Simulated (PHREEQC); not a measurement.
0.39 g of hydrous ferric oxide (600 m²/g; 0.2 weak and 0.005 strong sites per Fe, Dzombak-Morel constants, diffuse double layer) in 1 kg of water with 0.01 mol/kgw of an inert sodium salt and 2.4e-05 mol/kgw PbCl2, at 25 °C; the pH is set by adding NaOH or the inert anion's acid. O2 is buffered at 0.21 atm. CO2 from the air is kept out. Nothing may precipitate in this run.

Base run: PHREEQC, ion-association model, wateq4f.dat. Each further column changes one thing. The table gives surface potential ψ (mV).

| pH | base | background salt from 0.01 to 0.001 mol/kgw | oxide from 0.39 to 2 g/kgw | 0.00028 mol/kgw NaAsO2 added |
|---|---|---|---|---|
| 4 | 185 | [?] | 183 | 174 |
| 5.33 | 140 | 155 | 139 | 134 |
| 6 | 112 | 122 | 110 | 108 |
| 7.33 | 46 | 48 | [?] | 45 |
| 8.67 | -28 | -29 | -30 | -26 |
| 10 | -97 | -104 | -99 | -93 |
| 10.67 | -127 | [?] | -129 | -123 |
| 12 | -166 | -174 | -167 | -165 |

### Question
Fill in the missing entries.

### Answer

- 4, background salt from 0.01 to 0.001 mol/kgw: 209
- 7.33, oxide from 0.39 to 2 g/kgw: 43
- 10.67, background salt from 0.01 to 0.001 mol/kgw: -138
